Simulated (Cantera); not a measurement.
Input: 1 mol Fe₂O₃, a varied amount of HCl, at 14.0 mbar.

Points: T (K) = 748, 823, 898, 973, 1048, 1123, 1198, 1273, 1348, 1423, 1498, 1573, 1648; n(HCl) (mol) = 0.086, 0.19, 0.29, 0.38, 0.48, 0.58, 0.68, 0.78, 0.88, 0.98, 1.1, 1.2, 1.3.

Cantera's Mixture.equilibrate('TP', solver="vcs", rtol=1e-11, max_steps=5000) on the NASA tables stopped like this:

```
*******************************************************************************
CanteraError thrown by VCS_SOLVE::solve_tp_inner:
vcs_solve_TP: ERROR on step change wt[23:FeCL3(L)]: -3.469446951953614e-18 < 0.0
*******************************************************************************
```

Q: What got this run through?

A: This is not unique; one that fits is The failure is numerical, not chemical. The same input converged with solver="gibbs", rtol=1e-10, max_steps=50000, and the result passed a check of the equilibrium conditions:
```
    748      0.086  Fe2O3(s)
    748       0.19  Fe2O3(s)
    748       0.29  Fe2O3(s)
    748       0.38  Fe2O3(s)
    748       0.48  Fe2O3(s)
    748       0.58  Fe2O3(s)
    748       0.68  Fe2O3(s)
    748       0.78  Fe2O3(s)
    748       0.88  Fe2O3(s)
    748       0.98  Fe2O3(s)
    748        1.1  Fe2O3(s)
    748        1.2  Fe2O3(s)
    748        1.3  Fe2O3(s)
    823      0.086  Fe2O3(s)
    823       0.19  Fe2O3(s)
    823       0.29  Fe2O3(s)
    823       0.38  Fe2O3(s)
    823       0.48  Fe2O3(s)
    823       0.58  Fe2O3(s)
    823       0.68  Fe2O3(s)
    823       0.78  Fe2O3(s)
    823       0.88  Fe2O3(s)
    823       0.98  Fe2O3(s)
    823        1.1  Fe2O3(s)
    823        1.2  Fe2O3(s)
    823        1.3  Fe2O3(s)
    898      0.086  Fe2O3(s)
    898       0.19  Fe2O3(s)
    898       0.29  Fe2O3(s)
    898       0.38  Fe2O3(s)
    898       0.48  Fe2O3(s)
    898       0.58  Fe2O3(s)
    898       0.68  Fe2O3(s)
    898       0.78  Fe2O3(s)
    898       0.88  Fe2O3(s)
    898       0.98  Fe2O3(s)
    898        1.1  Fe2O3(s)
    898        1.2  Fe2O3(s)
    898        1.3  Fe2O3(s)
    973      0.086  Fe2O3(s)
    973       0.19  Fe2O3(s)
    973       0.29  Fe2O3(s)
    973       0.38  Fe2O3(s)
    973       0.48  Fe2O3(s)
    973       0.58  Fe2O3(s)
    973       0.68  Fe2O3(s)
    973       0.78  Fe2O3(s)
    973       0.88  Fe2O3(s)
    973       0.98  Fe2O3(s)
    973        1.1  Fe2O3(s)
    973        1.2  Fe2O3(s)
    973        1.3  Fe2O3(s)
   1048      0.086  Fe2O3(s)
   1048       0.19  Fe2O3(s)
   1048       0.29  Fe2O3(s)
   1048       0.38  Fe2O3(s)
   1048       0.48  Fe2O3(s)
   1048       0.58  Fe2O3(s)
   1048       0.68  Fe2O3(s)
   1048       0.78  Fe2O3(s)
   1048       0.88  Fe2O3(s)
   1048       0.98  Fe2O3(s)
   1048        1.1  Fe2O3(s)
   1048        1.2  Fe2O3(s)
   1048        1.3  Fe2O3(s)
   1123      0.086  Fe2O3(s)
   1123       0.19  Fe2O3(s)
   1123       0.29  Fe2O3(s)
   1123       0.38  Fe2O3(s)
   1123       0.48  Fe2O3(s)
   1123       0.58  Fe2O3(s)
   1123       0.68  Fe2O3(s)
   1123       0.78  Fe2O3(s)
   1123       0.88  Fe2O3(s)
   1123       0.98  Fe2O3(s)
   1123        1.1  Fe2O3(s)
   1123        1.2  Fe2O3(s)
   1123        1.3  Fe2O3(s)
   1198      0.086  Fe2O3(s)
   1198       0.19  Fe2O3(s)
   1198       0.29  Fe2O3(s)
   1198       0.38  Fe2O3(s)
   1198       0.48  Fe2O3(s)
   1198       0.58  Fe2O3(s)
   1198       0.68  Fe2O3(s)
   1198       0.78  Fe2O3(s)
   1198       0.88  Fe2O3(s)
   1198       0.98  Fe2O3(s)
   1198        1.1  Fe2O3(s)
   1198        1.2  Fe2O3(s)
   1198        1.3  Fe2O3(s)
   1273      0.086  Fe2O3(s)
   1273       0.19  Fe2O3(s)
   1273       0.29  Fe2O3(s)
   1273       0.38  Fe2O3(s)
   1273       0.48  Fe2O3(s)
   1273       0.58  Fe2O3(s)
   1273       0.68  Fe2O3(s)
   1273       0.78  Fe2O3(s)
   1273       0.88  Fe2O3(s)
   1273       0.98  Fe2O3(s)
   1273        1.1  Fe2O3(s)
   1273        1.2  Fe2O3(s)
   1273        1.3  Fe2O3(s)
   1348      0.086  Fe2O3(s)
   1348       0.19  Fe2O3(s)
   1348       0.29  Fe2O3(s)
   1348       0.38  Fe2O3(s)
   1348       0.48  Fe2O3(s)
   1348       0.58  Fe2O3(s)
   1348       0.68  Fe2O3(s)
   1348       0.78  Fe2O3(s)
   1348       0.88  Fe2O3(s)
   1348       0.98  Fe2O3(s)
   1348        1.1  Fe2O3(s)
   1348        1.2  Fe2O3(s)
   1348        1.3  Fe2O3(s)
   1423      0.086  Fe2O3(s) + Fe3O4(s)
   1423       0.19  Fe2O3(s) + Fe3O4(s)
   1423       0.29  Fe2O3(s) + Fe3O4(s)
   1423       0.38  Fe2O3(s) + Fe3O4(s)
   1423       0.48  Fe2O3(s) + Fe3O4(s)
   1423       0.58  Fe2O3(s) + Fe3O4(s)
   1423       0.68  Fe2O3(s) + Fe3O4(s)
   1423       0.78  Fe2O3(s) + Fe3O4(s)
   1423       0.88  Fe2O3(s) + Fe3O4(s)
   1423       0.98  Fe2O3(s) + Fe3O4(s)
   1423        1.1  Fe2O3(s) + Fe3O4(s)
   1423        1.2  Fe2O3(s) + Fe3O4(s)
   1423        1.3  Fe2O3(s) + Fe3O4(s)
   1498      0.086  Fe2O3(s) + Fe3O4(s)
   1498       0.19  Fe2O3(s) + Fe3O4(s)
   1498       0.29  Fe3O4(s)
   1498       0.38  Fe3O4(s)
   1498       0.48  Fe3O4(s)
   1498       0.58  Fe3O4(s)
   1498       0.68  Fe3O4(s)
   1498       0.78  Fe3O4(s)
   1498       0.88  Fe3O4(s)
   1498       0.98  Fe3O4(s)
   1498        1.1  Fe3O4(s)
   1498        1.2  Fe3O4(s)
   1498        1.3  Fe3O4(s)
   1573      0.086  Fe3O4(s)
   1573       0.19  Fe3O4(s)
   1573       0.29  Fe3O4(s)
   1573       0.38  Fe3O4(s)
   1573       0.48  Fe3O4(s)
   1573       0.58  Fe3O4(s)
   1573       0.68  Fe3O4(s)
   1573       0.78  Fe3O4(s)
   1573       0.88  Fe3O4(s)
   1573       0.98  Fe3O4(s)
   1573        1.1  Fe3O4(s)
   1573        1.2  Fe3O4(s)
   1573        1.3  Fe3O4(s)
   1648      0.086  Fe3O4(s)
   1648       0.19  Fe3O4(s)
   1648       0.29  Fe3O4(s)
   1648       0.38  Fe3O4(s)
   1648       0.48  Fe3O4(s)
   1648       0.58  Fe3O4(s)
   1648       0.68  Fe3O4(s)
   1648       0.78  Fe3O4(s)
   1648       0.88  Fe3O4(s)
   1648       0.98  Fe3O4(s)
   1648        1.1  F
```

The gas is ideal and each condensed phase is pure. Mutual solubility and eutectic melting of coexisting phases are not modelled. Condensed phases not in the tables: FeOCl.
